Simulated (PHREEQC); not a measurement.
PHREEQC input (ion-association model, wateq4f.dat):

```
SOLUTION_SPECIES
  PO4-3 + 3H+ = H3PO4  # constants of phreeqc.dat
    -log_k 21.721
    -delta_h -10.1 kJ
SOLUTION 1
  temp 25
  units mmol/kgw
  pH 7 charge
  P 5
  S(6) 13
END
```

Output (species under 1e-10 mol/kgw left out):

```
Initial solution 1.

-----------------------------Solution composition------------------------------

	Elements           Molality       Moles

	P                 5.000e-03   5.000e-03
	S(6)              1.300e-02   1.300e-02

----------------------------Description of solution----------------------------

                                       pH  =   1.741      Charge balance
                                       pe  =   4.000
                        Activity of water  =   0.999
                 Ionic strength (mol/kgw)  =   2.678e-02
                       Mass of water (kg)  =   1.000e+00
                 Total alkalinity (eq/kg)  =  -3.100e-02
                       Temperature (°C)  =  25.00
                  Electrical balance (eq)  =  -1.735e-18
 Percent error, 100*(Cat-|An|)/(Cat+|An|)  =  -0.00
                               Iterations  =  10
                                  Total H  = 1.110534e+02
                                  Total O  = 5.557822e+01

----------------------------Distribution of species----------------------------

                                               Log       Log       Log    mole V
   Species          Molality    Activity  Molality  Activity     Gamma  cm³/mol

   H+              2.065e-02   1.814e-02    -1.685    -1.741    -0.056      0.00
   H2O             5.551e+01   9.993e-01     1.744    -0.000     0.000     18.07
P             5.000e-03
   H3PO4           3.479e-03   3.501e-03    -2.459    -2.456     0.003     (0)
   H2PO4-          1.521e-03   1.311e-03    -2.818    -2.883    -0.065     (0)
   HPO4-2          8.220e-09   4.485e-09    -8.085    -8.348    -0.263     (0)
S(6)          1.300e-02
   HSO4-           6.870e-03   5.885e-03    -2.163    -2.230    -0.067     (0)
   SO4-2           6.130e-03   3.336e-03    -2.213    -2.477    -0.264     (0)

------------------------------Saturation indices-------------------------------

  Phase               SI** log IAP   log K(298 K,   1 atm)

  H2(g)           -11.48    -14.63   -3.15  H2
  H2O(g)           -1.51     -0.00    1.51  H2O
  O2(g)           -60.22    -63.12   -2.89  O2

**For a gas, SI = log10(fugacity). Fugacity = pressure * phi / 1 atm.
  For ideal gases, phi = 1.
```

Precipitation was switched off in this run. H3PO4, which wateq4f.dat lacks, is added to it with the constant of phreeqc.dat. Rows of some solids may be left out of the saturation table. The pe isn't typed and stays at its default of 4, so the indices of metals, sulfur and redox gases mean little.
